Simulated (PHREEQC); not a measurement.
Part of a PHREEQC output (ion-association model, phreeqc.dat) (species under 1e-09 mol/kgw left out):

```
Initial solution 1.

-----------------------------Solution composition------------------------------

	Elements           Molality       Moles

	Ca                1.100e-01   1.100e-01
	Cl                2.200e-01   2.200e-01
	F                 2.200e-03   2.200e-03
	Mn(2)             1.900e-02   1.900e-02
	S(6)              1.900e-02   1.900e-02

----------------------------Description of solution----------------------------

                                       pH  =   3.103      Charge balance
                                       pe  =   4.000
    Specific Conductance (µS/cm,  25°C)  = 20731
                        Density (g/cm³)  =   1.00978
                               Volume (L)  =   1.00529
                        Activity of water  =   0.994
                 Ionic strength (mol/kgw)  =   3.582e-01
                       Mass of water (kg)  =   1.000e+00
                 Total alkalinity (eq/kg)  =  -2.200e-03
                       Temperature (°C)  =  25.00
                  Electrical balance (eq)  =   1.881e-14
 Percent error, 100*(Cat-|An|)/(Cat+|An|)  =   0.00
                               Iterations  =   8
                                  Total H  = 1.110146e+02
                                  Total O  = 5.558222e+01

----------------------------Distribution of species----------------------------

                                               Log       Log       Log    mole V
   Species          Molality    Activity  Molality  Activity     Gamma  cm³/mol

   H+              1.017e-03   7.887e-04    -2.993    -3.103    -0.110      0.00
   H2O             5.551e+01   9.939e-01     1.744    -0.003     0.000     18.07
Ca            1.100e-01
   Ca+2            1.009e-01   2.800e-02    -0.996    -1.553    -0.557    -16.99
   CaSO4           9.043e-03   9.821e-03    -2.044    -2.008     0.036      7.50
   CaHSO4+         6.966e-05   5.091e-05    -4.157    -4.293    -0.136     (0)
Cl            2.200e-01
   Cl-             2.164e-01   1.456e-01    -0.665    -0.837    -0.172     18.59
   MnCl+           3.315e-03   2.326e-03    -2.480    -2.633    -0.154     -2.84
   MnCl2           1.361e-04   1.478e-04    -3.866    -3.830     0.036     85.89
   MnCl3-          8.450e-06   5.928e-06    -5.073    -5.227    -0.154     44.78
F             2.200e-03
   F-              1.257e-03   8.288e-04    -2.901    -3.082    -0.181     -0.78
   HF              9.026e-04   9.803e-04    -3.044    -3.009     0.036     12.50
   MnF+            3.204e-05   2.248e-05    -4.494    -4.648    -0.154     (0)
   HF2-            4.265e-06   3.117e-06    -5.370    -5.506    -0.136     22.60
Mn(2)         1.900e-02
   Mn+2            1.424e-02   3.921e-03    -1.846    -2.407    -0.560    -16.99
   MnCl+           3.315e-03   2.326e-03    -2.480    -2.633    -0.154     -2.84
   MnSO4           1.266e-03   1.375e-03    -2.898    -2.862     0.036     22.54
   MnCl2           1.361e-04   1.478e-04    -3.866    -3.830     0.036     85.89
   MnF+            3.204e-05   2.248e-05    -4.494    -4.648    -0.154     (0)
   MnCl3-          8.450e-06   5.928e-06    -5.073    -5.227    -0.154     44.78
S(6)          1.900e-02
   CaSO4           9.043e-03   9.821e-03    -2.044    -2.008     0.036      7.50
   SO4-2           8.414e-03   1.972e-03    -2.075    -2.705    -0.630     16.65
   MnSO4           1.266e-03   1.375e-03    -2.898    -2.862     0.036     22.54
   HSO4-           2.069e-04   1.512e-04    -3.684    -3.820    -0.136     40.78
   CaHSO4+         6.966e-05   5.091e-05    -4.157    -4.293    -0.136     (0)

------------------------------Saturation indices-------------------------------

  Phase               SI** log IAP   log K(298 K,   1 atm)

  Fluorite          2.88     -7.72  -10.60  CaF2
  Gypsum            0.32     -4.26   -4.58  CaSO4:2H2O
  H2(g)           -14.26    -17.36   -3.10  H2
  H2O(g)           -1.51     -0.00    1.50  H2O
  Hausmannite     -35.44     25.59   61.03  Mn3O4
  Manganite       -14.44     10.90   25.34  MnOOH
  O2(g)           -54.78    -57.67   -2.89  O2
  Pyrochroite     -11.41      3.79   15.20  Mn(OH)2
  Pyrolusite      -23.38     18.00   41.38  MnO2:H2O

**For a gas, SI = log10(fugacity). Fugacity = pressure * phi / 1 atm.
  For ideal gases, phi = 1.
```

Q: What share of the F does its main species hold, and what mean charge does dissolved F carry?

A: F- holds 57 % of the F; over all its species the charge per F is -0.56.

This is a speciation only: nothing precipitates in the calculation. Saturation is exceeded, for instance for Fluorite, Gypsum; the values hold only as long as no solid forms. Species that the database lacks are ignored. Rows of some solids may be left out of the saturation table. The pe isn't typed and stays at its default of 4, so the indices of metals, sulfur and redox gases mean little.
